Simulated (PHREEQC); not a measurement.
PHREEQC input (ion-association model, wateq4f.dat):

```
SOLUTION 1
  temp 20
  units mol/kgw
  pH 7 charge
  Na 0.1014
  Al 0.0074
END
```

Output (species under 1e-12 mol/kgw left out):

```
Initial solution 1.

-----------------------------Solution composition------------------------------

	Elements           Molality       Moles

	Al                7.400e-03   7.400e-03
	Na                1.014e-01   1.014e-01

----------------------------Description of solution----------------------------

                                       pH  =  13.025      Charge balance
                                       pe  =   4.000
                        Activity of water  =   0.997
                 Ionic strength (mol/kgw)  =   1.014e-01
                       Mass of water (kg)  =   1.000e+00
                 Total alkalinity (eq/kg)  =   1.236e-01
                       Temperature (°C)  =  20.00
                  Electrical balance (eq)  =  -5.023e-12
 Percent error, 100*(Cat-|An|)/(Cat+|An|)  =  -0.00
                               Iterations  =  13
                                  Total H  = 1.111360e+02
                                  Total O  = 5.562982e+01

----------------------------Distribution of species----------------------------

                                               Log       Log       Log    mole V
   Species          Molality    Activity  Molality  Activity     Gamma  cm³/mol

   OH-             9.400e-02   7.164e-02    -1.027    -1.145    -0.118     (0)
   H2O             5.551e+01   9.966e-01     1.744    -0.001     0.000     18.05
Al            7.400e-03
   Al(OH)4-        7.400e-03   5.750e-03    -2.131    -2.240    -0.110     (0)
   Al(OH)3         3.001e-10   3.072e-10    -9.523    -9.513     0.010     (0)
Na            1.014e-01
   Na+             1.014e-01   7.944e-02    -0.994    -1.100    -0.106     (0)

------------------------------Saturation indices-------------------------------

  Phase               SI** log IAP   log K(293 K,   1 atm)

  Al(OH)3(a)       -3.20      7.93   11.13  Al(OH)3
  Boehmite         -1.00      7.93    8.94  AlOOH
  Diaspore          0.75      7.93    7.19  AlOOH
  Gibbsite         -0.46      7.93    8.40  Al(OH)3
  H2(g)           -34.05    -37.18   -3.13  H2
  H2O(g)           -1.64     -0.00    1.64  H2O
  O2(g)           -16.81    -19.67   -2.85  O2

**For a gas, SI = log10(fugacity). Fugacity = pressure * phi / 1 atm.
  For ideal gases, phi = 1.
```

This is a speciation only: nothing precipitates in the calculation. Rows of some solids may be left out of the saturation table. The pe isn't typed and stays at its default of 4, so the indices of metals, sulfur and redox gases mean little.
